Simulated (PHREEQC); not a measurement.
A made-up water analysis in mg/kgw, 57 °C, pH 6.53, pe 8.7:

```json
[
 {"constituent": "Na", "mg/kgw": "2210"},
 {"constituent": "K", "mg/kgw": "14.3"},
 {"constituent": "Ca", "mg/kgw": "0.999"},
 {"constituent": "Mg", "mg/kgw": "168"},
 {"constituent": "Cl", "mg/kgw": "3130"},
 {"constituent": "S(6) as SO4", "mg/kgw": "998"},
 {"constituent": "Alkalinity as HCO3", "mg/kgw": "1.43"},
 {"constituent": "Pb", "mg/kgw": "3.37"},
 {"constituent": "Si as SiO2", "mg/kgw": "90.1"},
 {"constituent": "Cd", "mg/kgw": "2.03"},
 {"constituent": "Sr", "mg/kgw": "105"}
]
```

Cl is adjusted to close the charge balance.
Valence states are taken as typed.

Computed with PHREEQC (ion-association model, phreeqc.dat).

```csv
quantity,before,after
ionic strength (mol/kgw),0.120,0.120
Mg+2 (mol/kgw),0.00493,0.00493
MgSO4 (mol/kgw),0.00198,0.00198
NaSO4- (mol/kgw),0.00129,0.00129
Sr+2 (mol/kgw),0.000987,0.000987
SI of Pb(OH)2 (Pb(OH)2),+0.03,+0.62
SI of SiO2(a) (SiO2),-0.34,-0.34
```

Name the change that produced these shifts.
A. pH from 6.53 to 6.83 at the same alkalinity
B. Sr from 105 to 315 mg/kgw
C. pH from 6.53 to 5.53 at the same alkalinity

A, pH from 6.53 to 6.83 at the same alkalinity

This is a speciation only: nothing precipitates in the calculation. Some of these states are supersaturated (in Celestite, Quartz (slow to form), Pb(OH)2, for instance). Constants without temperature data keep their 25 °C values here.
